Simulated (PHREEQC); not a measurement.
Part of a PHREEQC output (ion-association model, wateq4f.dat) (species under 1e-09 mol/kgw left out):

```
Initial solution 1.

-----------------------------Solution composition------------------------------

	Elements           Molality       Moles

	Br                1.327e-04   1.327e-04
	Ca                2.249e-03   2.249e-03
	Cl                1.304e-03   1.304e-03
	F                 1.301e-06   1.301e-06
	K                 7.805e-07   7.805e-07
	Mg                7.696e-04   7.696e-04
	Na                2.481e-03   2.481e-03
	S(6)              3.989e-03   3.989e-03
	Sr                1.092e-05   1.092e-05
	Zn                6.337e-05   6.337e-05

----------------------------Description of solution----------------------------

                                       pH  =   3.390
                                       pe  =  10.400
                        Activity of water  =   1.000
                 Ionic strength (mol/kgw)  =   1.218e-02
                       Mass of water (kg)  =   1.000e+00
                 Total alkalinity (eq/kg)  =  -7.754e-04
                       Temperature (°C)  =  81.00
                  Electrical balance (eq)  =   2.697e-05
 Percent error, 100*(Cat-|An|)/(Cat+|An|)  =   0.19
                               Iterations  =   4
                                  Total H  = 1.110132e+02
                                  Total O  = 5.552217e+01

----------------------------Distribution of species----------------------------

                                               Log       Log       Log    mole V
   Species          Molality    Activity  Molality  Activity     Gamma  cm³/mol

   H+              4.542e-04   4.074e-04    -3.343    -3.390    -0.047      0.00
   H2O             5.551e+01   9.998e-01     1.744    -0.000     0.000     18.55
Br            1.327e-04
   Br-             1.327e-04   1.170e-04    -3.877    -3.932    -0.055     (0)
   ZnBr+           1.002e-09   8.834e-10    -8.999    -9.054    -0.055     (0)
Ca            2.249e-03
   Ca+2            1.704e-03   1.048e-03    -2.769    -2.980    -0.211     (0)
   CaSO4           5.418e-04   5.433e-04    -3.266    -3.265     0.001     (0)
   CaHSO4+         3.994e-06   3.520e-06    -5.399    -5.453    -0.055     (0)
   CaF+            1.315e-08   1.166e-08    -7.881    -7.933    -0.052     (0)
Cl            1.304e-03
   Cl-             1.303e-03   1.146e-03    -2.885    -2.941    -0.056     (0)
   ZnCl+           8.037e-07   7.081e-07    -6.095    -6.150    -0.055     (0)
   ZnCl2           1.024e-09   1.027e-09    -8.990    -8.988     0.001     (0)
F             1.301e-06
   HF              7.835e-07   7.857e-07    -6.106    -6.105     0.001     (0)
   F-              4.837e-07   4.253e-07    -6.315    -6.371    -0.056     (0)
   MgF+            1.965e-08   1.735e-08    -7.707    -7.761    -0.054     (0)
   CaF+            1.315e-08   1.166e-08    -7.881    -7.933    -0.052     (0)
K             7.805e-07
   K+              7.603e-07   6.688e-07    -6.119    -6.175    -0.056     (0)
   KSO4-           2.019e-08   1.789e-08    -7.695    -7.747    -0.053     (0)
Mg            7.696e-04
   Mg+2            4.235e-04   2.628e-04    -3.373    -3.580    -0.207     (0)
   MgSO4           3.461e-04   3.470e-04    -3.461    -3.460     0.001     (0)
   MgF+            1.965e-08   1.735e-08    -7.707    -7.761    -0.054     (0)
Na            2.481e-03
   Na+             2.453e-03   2.166e-03    -2.610    -2.664    -0.054     (0)
   NaSO4-          2.763e-05   2.448e-05    -4.559    -4.611    -0.053     (0)
S(6)          3.989e-03
   SO4-2           2.734e-03   1.672e-03    -2.563    -2.777    -0.213     (0)
   CaSO4           5.418e-04   5.433e-04    -3.266    -3.265     0.001     (0)
   MgSO4           3.461e-04   3.470e-04    -3.461    -3.460     0.001     (0)
   HSO4-           3.164e-04   2.793e-04    -3.500    -3.554    -0.054     (0)
   NaSO4-          2.763e-05   2.448e-05    -4.559    -4.611    -0.053     (0)
   ZnSO4           1.613e-05   1.618e-05    -4.792    -4.791     0.001     (0)
   CaHSO4+         3.994e-06   3.520e-06    -5.399    -5.453    -0.055     (0)
   SrSO4           2.828e-06   2.835e-06    -5.549    -5.547     0.001     (0)
   Zn(SO4)2-2      2.535e-07   1.530e-07    -6.596    -6.815    -0.219     (0)
   KSO4-           2.019e-08   1.789e-08    -7.695    -7.747    -0.053     (0)
Sr            1.092e-05
   Sr+2            8.090e-06   4.991e-06    -5.092    -5.302    -0.210     (0)
   SrSO4           2.828e-06   2.835e-06    -5.549    -5.547     0.001     (0)
Zn            6.337e-05
   Zn+2            4.617e-05   2.870e-05    -4.336    -4.542    -0.206     (0)
   ZnSO4           1.613e-05   1.618e-05    -4.792    -4.791     0.001     (0)
   ZnCl+           8.037e-07   7.081e-07    -6.095    -6.150    -0.055     (0)
   Zn(SO4)2-2      2.535e-07   1.530e-07    -6.596    -6.815    -0.219     (0)
   ZnOH+           3.132e-09   2.760e-09    -8.504    -8.559    -0.055     (0)
   ZnCl2           1.024e-09   1.027e-09    -8.990    -8.988     0.001     (0)
   ZnBr+           1.002e-09   8.834e-10    -8.999    -9.054    -0.055     (0)

------------------------------Saturation indices-------------------------------

  Phase               SI** log IAP   log K(354 K,   1 atm)

  Bianchite        -5.54     -7.32   -1.78  ZnSO4:6H2O
  Brucite         -10.50      3.20   13.70  Mg(OH)2
  Celestite        -1.13     -8.08   -6.95  SrSO4
  Epsomite         -4.54     -6.36   -1.81  MgSO4:7H2O
  Fluorite         -5.51    -15.72  -10.21  CaF2
  Goslarite        -5.74     -7.32   -1.58  ZnSO4:7H2O
  Gypsum           -1.01     -5.76   -4.75  CaSO4:2H2O
  H2(g)           -27.58    -30.93   -3.35  H2
  H2O(g)           -0.29     -0.00    0.29  H2O
  Halite           -7.29     -5.61    1.69  NaCl
  Mirabilite       -9.19     -8.11    1.09  Na2SO4:10H2O
  O2(g)           -12.19    -15.30   -3.11  O2
  Portlandite     -15.41      3.80   19.21  Ca(OH)2
  Thenardite       -7.86     -8.11   -0.25  Na2SO4
  Zincite(c)       -6.37      2.24    8.61  ZnO
  Zincosite        -8.10     -7.32    0.78  ZnSO4
  Zn(OH)2-a       -10.21      2.24   12.45  Zn(OH)2
  Zn(OH)2-b        -9.51      2.24   11.75  Zn(OH)2
  Zn(OH)2-c        -9.96      2.24   12.20  Zn(OH)2
  Zn(OH)2-e        -9.26      2.24   11.50  Zn(OH)2
  Zn(OH)2-g        -9.47      2.24   11.71  Zn(OH)2
  Zn2(OH)2SO4     -12.58     -5.08    7.50  Zn2(OH)2SO4
  Zn2(OH)3Cl      -17.06     -1.86   15.20  Zn2(OH)3Cl
  Zn3O(SO4)2      -24.23    -12.40   11.83  ZnO:2ZnSO4
  Zn4(OH)6SO4     -29.01     -0.61   28.40  Zn4(OH)6SO4
  Zn5(OH)8Cl2     -39.97     -1.47   38.50  Zn5(OH)8Cl2
  ZnBr2:2H2O      -16.75    -12.41    4.34  ZnBr2:2H2O
  ZnCl2           -15.43    -10.42    5.00  ZnCl2
  ZnF2            -14.25    -17.28   -3.04  ZnF2
  ZnMetal         -46.84    -25.34   21.49  Zn
  ZnO(a)           -9.07      2.24   11.31  ZnO
  ZnSO4:H2O        -5.52     -7.32   -1.80  ZnSO4:H2O

**For a gas, SI = log10(fugacity). Fugacity = pressure * phi / 1 atm.
  For ideal gases, phi = 1.
```

**Question.** What share of the Na does its main species hold, and what mean charge does dissolved Na carry?

**Answer.** Na+ holds 99 % of the Na; over all its species the charge per Na is 0.98.

No solid was allowed to form. Complexes and solids missing from the database can't appear. At this temperature some constants are extrapolated from 25 °C, and those without enthalpy data are left unchanged. Rows of some solids may be left out of the saturation table. Solids whose constants lack an enthalpy keep their 25 °C log K in the table.
